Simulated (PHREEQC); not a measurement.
**Acid mine or pickling water (model solution)**

Synthetic water in mg/kgw, 15 °C, pH 3.15, pe 8.5: Na 1680; K 0.278; Ca 345; Mg 172; Cl 221; S(6) as SO4 4590; Sr 33.8; Zn 7.1; Mn(2) 5.38; B 0.875; Si as SiO2 7.09.

Valence states are taken as typed.

The numbers come from PHREEQC with the ion-association model, phreeqc.dat.

Precipitation was switched off in this run.

Predict the ionic strength, specific conductance, density.

ionic strength 0.130 mol/kgw; specific conductance 6370 µS/cm; density 1.006 g/cm³.

In which forms is Sr present?

Sr+2 57 %, SrSO4 43 % of the Sr.

Saturation is exceeded, for instance for Celestite, Quartz (slow to form); the values hold only as long as no solid forms.
